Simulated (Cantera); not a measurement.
Premixed flame

A freely propagating, adiabatic, planar premixed flame of 10.6 % CH₄, 0.350 % C₂H₆, 18.7 % O₂, 70.4 % N₂, unburnt at 350 K and 1.01 bar; mixture-averaged transport, grid criteria slope 0.08 and curve 0.16, no radiation.

Computed with Cantera and GRI-Mech 3.0 (53 species, 325 reactions). Burning velocities carry a grid error of a few per cent, more on coarse grids.

| z (mm) | T (K) | u (m/s) | x CH₄ | x C₂H₆ | x O₂ | x H₂ | x CH₂CO | x H₂O₂ |
|---|---|---|---|---|---|---|---|---|
| -1.29 | 350 | 0.442 | 0.106 | 0.00350 | 0.187 | 0.00113 | <1e-8 | <1e-8 |
| -0.861 | 352 | 0.446 | 0.106 | 0.00349 | 0.186 | 0.00390 | 1.16e-8 | 1.91e-7 |
| -0.645 | 363 | 0.461 | 0.104 | 0.00347 | 0.185 | 0.00773 | 1.31e-7 | 1.20e-6 |
| -0.430 | 460 | 0.591 | 0.0980 | 0.00342 | 0.177 | 0.0159 | 3.46e-6 | 9.49e-6 |
| -0.215 | 979 | 1.28 | 0.0659 | 0.00304 | 0.134 | 0.0277 | 7.12e-5 | 2.07e-5 |
| -0.108 | 1418 | 1.88 | 0.0356 | 0.00183 | 0.0891 | 0.0333 | 0.000199 | 8.61e-6 |
| 0 | 1795 | 2.40 | 0.00870 | 0.000162 | 0.0413 | 0.0349 | 0.000167 | 1.14e-6 |
| 0.108 | 1953 | 2.61 | 0.000738 | 1.11e-6 | 0.0151 | 0.0310 | 2.32e-5 | 2.47e-7 |
| 0.215 | 1993 | 2.66 | 3.46e-5 | <1e-8 | 0.00663 | 0.0286 | 1.14e-6 | 1.55e-7 |
| 0.430 | 2024 | 2.69 | 8.86e-8 | <1e-8 | 0.00330 | 0.0284 | <1e-8 | 1.25e-7 |
| 0.861 | 2059 | 2.73 | <1e-8 | <1e-8 | 0.00221 | 0.0285 | <1e-8 | 9.40e-8 |
| 1.72 | 2097 | 2.77 | <1e-8 | <1e-8 | 0.00134 | 0.0280 | <1e-8 | 6.34e-8 |
| 3.44 | 2131 | 2.81 | <1e-8 | <1e-8 | 0.000648 | 0.0275 | <1e-8 | 3.67e-8 |
x: mole fraction of selected species; z is measured from the peak of heat release.

The laminar burning velocity is 44.2 cm/s and the thermal thickness is 0.430 mm. The peak x(H₂) is 0.0351, the peak x(CH₂CO) comes out as 0.000229 and the peak x(H₂O₂) is 2.11e-5. The grid points is 156.
